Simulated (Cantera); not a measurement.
A freely propagating, adiabatic, planar premixed flame of C₂H₆ : O₂ : N₂ = 0.78 : 3.5 : 13.2 (molar parts), unburnt at 300 K and 110000 Pa; mixture-averaged transport, grid criteria slope 0.08 and curve 0.16, no radiation.

Computed with Cantera and GRI-Mech 3.0 (53 species, 325 reactions). Burning velocities carry a grid error of a few per cent, more on coarse grids.

Task: Predict: laminar burning velocity; thermal thickness; peak x(C₂H₂); peak x(CH₂).

Result: laminar burning velocity: 29.6 cm/s
thermal thickness: 0.431 mm
peak x(C₂H₂): 0.000252
peak x(CH₂): 1.88e-5
